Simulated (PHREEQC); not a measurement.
Model water analysis in mg/kgw, 25 °C, pH 3.32, pe 10:

```csv
constituent,mg/kgw
Na,74.5
K,53.3
Ca,6.79
Mg,6.67
Cl,33.4
S(6) as SO4,266
Si as SiO2,1.1
Ba,2.75
```

Cl is adjusted to close the charge balance.
Valence states are taken as typed.

All values are PHREEQC results (ion-association model, wateq4f.dat), not measurements.

Q: The ionic strength comes out as 0.00871 mol/kgw. What activity coefficients do Ca+2, SO4-2, NaSO4-, HSO4-, KSO4- get?

A: Ca+2 0.69, SO4-2 0.68, NaSO4- 0.91, HSO4- 0.91, KSO4- 0.91.

Precipitation was switched off in this run. Examples of supersaturated solids here: Barite. Others may be too. Species that the database lacks are ignored.
